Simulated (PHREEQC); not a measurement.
**City or well water**

A made-up water analysis in mg/L, 25 °C, pH 7.26, pe 11.6:

| constituent | mg/L |
|---|---|
| Na | 129 |
| K | 1.05 |
| Ca | 260 |
| Mg | 35 |
| Cl | 101 |
| S(6) as SO4 | 338 |
| Alkalinity as HCO3 | 668 |
| Sr | 14.4 |
| N(5) as NO3 | 36.2 |
| O(0) (dissolved oxygen) | 6.55 |

Valence states are taken as typed.

Model: ion-association model, wateq4f.dat, run in PHREEQC.

**Question.** Give the saturation index SI = log(IAP/K) of Brucite (Mg(OH)2), Magnesite (MgCO3), Celestite (SrSO4), Epsomite (MgSO4:7H2O), before anything precipitates. Which could form?

**Answer.** Brucite -5.51; Magnesite -0.28; Celestite -0.38; Epsomite -3.93. All of them are undersaturated. (pH 7.26.)

A positive SI says that a solid can form, not how fast.
